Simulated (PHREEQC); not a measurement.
PHREEQC input (ion-association model, wateq4f.dat):

```
SOLUTION_MASTER_SPECIES
  Tma  Tma+  0  Tma  74.145  # tetramethylammonium, taken as a free cation
SOLUTION_SPECIES
  Tma+ = Tma+
    -log_k 0
    -gamma 4.0 0
SOLUTION 1
  temp 65
  units mol/kgw
  pH 7 charge
  F 0.373
  Tma 0.083
  Cl 0.0016
END
```

Output (species under 1e-12 mol/kgw left out):

```
Initial solution 1.

-----------------------------Solution composition------------------------------

	Elements           Molality       Moles

	Cl                1.600e-03   1.600e-03
	F                 3.730e-01   3.730e-01
	Tma               8.300e-02   8.300e-02

----------------------------Description of solution----------------------------

                                       pH  =   2.718      Charge balance
                                       pe  =   4.000
                        Activity of water  =   0.993
                 Ionic strength (mol/kgw)  =   8.533e-02
                       Mass of water (kg)  =   1.000e+00
                 Total alkalinity (eq/kg)  =  -2.916e-01
                       Temperature (°C)  =  65.00
                  Electrical balance (eq)  =  -8.005e-10
 Percent error, 100*(Cat-|An|)/(Cat+|An|)  =  -0.00
                               Iterations  =   8
                                  Total H  = 1.113040e+02
                                  Total O  = 5.550622e+01

----------------------------Distribution of species----------------------------

                                               Log       Log       Log    mole V
   Species          Molality    Activity  Molality  Activity     Gamma  cm³/mol

   H+              2.331e-03   1.914e-03    -2.632    -2.718    -0.086      0.00
   OH-             8.235e-11   6.246e-11   -10.084   -10.204    -0.120     (0)
   H2O             5.551e+01   9.933e-01     1.744    -0.003     0.000     18.37
Cl            1.600e-03
   Cl-             1.600e-03   1.217e-03    -2.796    -2.915    -0.119     (0)
F             3.730e-01
   HF              2.028e-01   2.068e-01    -0.693    -0.684     0.009     (0)
   F-              4.386e-02   3.327e-02    -1.358    -1.478    -0.120     (0)
   HF2-            3.987e-02   3.024e-02    -1.399    -1.519    -0.120     (0)
   H2F2            2.330e-02   2.377e-02    -1.633    -1.624     0.009     (0)
Tma           8.300e-02
   Tma+            8.300e-02   6.357e-02    -1.081    -1.197    -0.116     (0)

------------------------------Saturation indices-------------------------------

  Phase               SI** log IAP   log K(338 K,   1 atm)

  H2(g)           -13.44    -16.74   -3.30  H2
  H2O(g)           -0.60     -0.00    0.60  H2O
  O2(g)           -44.45    -47.53   -3.08  O2

**For a gas, SI = log10(fugacity). Fugacity = pressure * phi / 1 atm.
  For ideal gases, phi = 1.
```

This is a speciation only: nothing precipitates in the calculation. Complexes and solids missing from the database can't appear. (CH3)4N+ isn't in the database: it is added as a free cation with an ion size of 4 Å. wateq4f.dat counts part of the HF as a dimer, H2F2, which phreeqc.dat doesn't know; its constant is uncertain. Constants without temperature data keep their 25 °C values here. Rows of some solids may be left out of the saturation table. The pe isn't typed and stays at its default of 4, so the indices of metals, sulfur and redox gases mean little. Solids whose constants lack an enthalpy keep their 25 °C log K in the table.
